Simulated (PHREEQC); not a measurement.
Dissolve 0.035 mol CuCl2, 0.005 mol HNO3 and 0.008 mol Fe2(SO4)3 per kg of water at 22 °C. Closed to the air; pH follows from the charge balance.

Equilibrium calculation in PHREEQC: ion-association model, phreeqc.dat.

Give the saturation index SI = log(IAP/K) of Goethite (FeOOH), Hematite (Fe2O3), before anything precipitates. Which could form?

Goethite +4.45; Hematite +10.90. Supersaturated: Goethite, Hematite. (pH 2.35.)
